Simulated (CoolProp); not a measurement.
The numbers come from the reference Helmholtz-energy equation of state, Akasaka 2012 in CoolProp.

Give the vapour pressure (bar), vapour density (kg/m³), liquid cp (kJ/(kg K)) of saturated CF3OCH3 (HFE-143m) at -11.95 °C.


```json
[
 {"T (°C)": "-11.95", "p (bar)": "1.64", "vapour density (kg/m³)": "8.12", "liquid cp (kJ/(kg K))": "1.37"}
]
```
